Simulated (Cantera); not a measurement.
Cantera run:

```python
import numpy as np
import cantera as ct

gas_names = """
    C CCL CCLF3 CCL2 CCL2F2 CCL3 CCL3F CCL4 CF CF2 CF3 CF4 CH CHCL CHCLF2 CHCL2F CHCL3 CHF3 CH2 CH2CLF
    CH2CL2 CH2F2 CH3 CH3CL CH3F CH4 C2 C2CL2 C2CL4 C2CL6 C2F2 C2F4 C2H C2HCL C2HF C2H2,acetylene
    C2H2,vinylidene C2H3,vinyl C2H4 C2H5 C2H6 C3 C3H3,propargyl C3H4,allene C3H4,propyne C3H4,cyclo-
    C3H5,allyl C3H6,propylene C3H6,cyclo- C3H7,n-propyl C3H7,i-propyl C3H8 C4 C4H2 C4H4,1,3-cyclo-
    C4H6,butadiene C4H6,2-butyne C4H6,cyclo- C4H8,1-butene C4H8,cis2-buten C4H8,tr2-butene
    C4H8,isobutene C4H8,cyclo- C4H9,n-butyl C4H9,i-butyl C4H9,s-butyl C4H9,t-butyl C4H10,isobutane
    C4H10,n-butane C5 C5H6,1,3cyclo- C5H8,cyclo- C5H10,1-pentene C5H10,cyclo- C5H11,pentyl
    C5H11,t-pentyl C5H12,n-pentane C5H12,i-pentane CH3C(CH3)2CH3 C6H2 C6H5,phenyl C6H6 C6H10,cyclo-
    C6H12,1-hexene C6H12,cyclo- C6H13,n-hexyl C7H7,benzyl C7H8 C7H14,1-heptene C7H15,n-heptyl
    C7H16,n-heptane C8H8,styrene C8H10,ethylbenz C8H16,1-octene C8H17,n-octyl C8H18,isooctane
    C8H18,n-octane C9H19,n-nonyl C10H8,naphthale C10H21,n-decyl C12H9,o-bipheny C12H10,bipheny CL CLF
    CLF3 CL2 F F2 H HCL HF H2 H2F2 H3F3 H4F4 H5F5 H6F6 H7F7
""".split()
cond_names = """
    C(gr) C6H6(L) C7H8(L) C8H18(L),n-octa
""".split()


def load(file, names, dense=False):
    # The tables refer to 1 bar. Condensed volumes are neglected.
    table = {s.name: s for s in ct.Species.list_from_file(file)}
    out = []
    for n in names:
        d = dict(table[n].input_data)
        d["thermo"] = dict(d["thermo"], **{"reference-pressure": 1e5})
        if dense:
            d["equation-of-state"] = {"model": "constant-volume", "density": "1e6 g/cm^3"}
        out.append(ct.Species.from_dict(d))
    return out


gas = ct.Solution(thermo="ideal-gas", species=load("nasa_gas.yaml", gas_names))
cond = {s.name: ct.Solution(thermo="fixed-stoichiometry", species=[s], name=s.name)
        for s in load("nasa_condensed.yaml", cond_names, dense=True)}
atoms = {
    'CH3F': {'C': 1, 'H': 3, 'F': 1},
    'HCl': {'H': 1, 'CL': 1},
}
top_T = {'C(gr)': 4500}  # K; cautious upper limits of use, not melting points


def equilibrate(T, P, feed):
    n = {}
    for name, mol in feed.items():
        for a, k in atoms[name].items():
            n[a] = n.get(a, 0.0) + k * mol
    gas.TPX = T, P, n
    mass = sum(n.values()) * gas.mean_molecular_weight
    gas.equilibrate("TP")
    valid = [c for c in cond.values() if c.min_temp <= T <= top_T.get(c.name, c.max_temp)]
    mix = ct.Mixture([(gas, mass / gas.mean_molecular_weight)] + [(c, 0.0) for c in valid])
    mix.T, mix.P = T, P
    mix.equilibrate("TP", solver="vcs", rtol=1e-11, max_steps=5000)
    return mix


results = []
T = 3048.15  # K
P = 180  # Pa
for m in [0.012, 0.021, 0.036, 0.063, 0.11, 0.19, 0.34, 0.59]:
    feed = {'CH3F': 1, 'HCl': m}  # mol
    mix = equilibrate(T, P, feed)
    results.append((T, P, feed, dict(zip(mix.species_names, mix.species_moles))))
    x = sorted(zip(gas.X, gas.species_names), reverse=True)
    print(f"T = {T:g} K  P = {P:g} Pa  n(HCl) = {m:g} mol  gas = {mix.phase_moles(0):.4g} mol")
    print("   x: " + "  ".join(f"{s} {v:.3e}" for v, s in x if v > 0.0001))
    print("   condensed (mol): " + ("  ".join(f"{mix.phase(i).name} {mix.phase_moles(i):.4g}"
          for i in range(1, mix.n_phases) if mix.phase_moles(i) > 1e-12) or "none"))
```

Output:

```
T = 3048.15 K  P = 180 Pa  n(HCl) = 0.012 mol  gas = 3.544 mol
   x: H 5.803e-01  HF 2.289e-01  C3 7.199e-02  F 4.930e-02  C 2.787e-02  H2 1.817e-02  C2 1.171e-02  CF 3.967e-03  CL 3.236e-03  C2H 3.029e-03  C5 6.047e-04  C2H2,acetylene 5.157e-04  C4 1.757e-04  HCL 1.492e-04
   condensed (mol): none
T = 3048.15 K  P = 180 Pa  n(HCl) = 0.021 mol  gas = 3.562 mol
   x: H 5.798e-01  HF 2.277e-01  C3 7.159e-02  F 4.909e-02  C 2.782e-02  H2 1.814e-02  C2 1.167e-02  CL 5.636e-03  CF 3.943e-03  C2H 3.015e-03  C5 5.992e-04  C2H2,acetylene 5.128e-04  HCL 2.596e-04  C4 1.744e-04
   condensed (mol): none
T = 3048.15 K  P = 180 Pa  n(HCl) = 0.036 mol  gas = 3.592 mol
   x: H 5.789e-01  HF 2.257e-01  C3 7.095e-02  F 4.875e-02  C 2.773e-02  H2 1.808e-02  C2 1.160e-02  CL 9.582e-03  CF 3.904e-03  C2H 2.992e-03  C5 5.902e-04  C2H2,acetylene 5.081e-04  HCL 4.407e-04  C4 1.723e-04
   condensed (mol): none
T = 3048.15 K  P = 180 Pa  n(HCl) = 0.063 mol  gas = 3.645 mol
   x: H 5.773e-01  HF 2.223e-01  C3 6.981e-02  F 4.815e-02  C 2.758e-02  H2 1.798e-02  CL 1.653e-02  C2 1.147e-02  CF 3.835e-03  C2H 2.952e-03  HCL 7.580e-04  C5 5.745e-04  C2H2,acetylene 4.999e-04  C4 1.686e-04
   condensed (mol): none
T = 3048.15 K  P = 180 Pa  n(HCl) = 0.11 mol  gas = 3.738 mol
   x: H 5.746e-01  HF 2.167e-01  C3 6.791e-02  F 4.714e-02  CL 2.814e-02  C 2.733e-02  H2 1.781e-02  C2 1.126e-02  CF 3.721e-03  C2H 2.885e-03  HCL 1.285e-03  C5 5.487e-04  C2H2,acetylene 4.862e-04  C4 1.625e-04
   condensed (mol): none
T = 3048.15 K  P = 180 Pa  n(HCl) = 0.19 mol  gas = 3.895 mol
   x: H 5.703e-01  HF 2.076e-01  C3 6.488e-02  CL 4.666e-02  F 4.551e-02  C 2.692e-02  H2 1.755e-02  C2 1.093e-02  CF 3.538e-03  C2H 2.777e-03  HCL 2.114e-03  C5 5.086e-04  C2H2,acetylene 4.647e-04  C4 1.529e-04
   condensed (mol): none
T = 3048.15 K  P = 180 Pa  n(HCl) = 0.34 mol  gas = 4.191 mol
   x: H 5.631e-01  HF 1.926e-01  CL 7.764e-02  C3 5.984e-02  F 4.275e-02  C 2.620e-02  H2 1.711e-02  C2 1.035e-02  HCL 3.474e-03  CF 3.235e-03  C2H 2.598e-03  C5 4.444e-04  C2H2,acetylene 4.293e-04  C4 1.373e-04
   condensed (mol): none
T = 3048.15 K  P = 180 Pa  n(HCl) = 0.59 mol  gas = 4.683 mol
   x: H 5.532e-01  HF 1.718e-01  CL 1.207e-01  C3 5.288e-02  F 3.883e-02  C 2.514e-02  H2 1.651e-02  C2 9.533e-03  HCL 5.304e-03  CF 2.820e-03  C2H 2.351e-03  C2H2,acetylene 3.815e-04  C5 3.617e-04  C4 1.164e-04
   condensed (mol): none
```

Method: chemical equilibrium by Gibbs-energy minimisation in Cantera with the NASA 1993 tables (ideal gas, pure condensed phases).
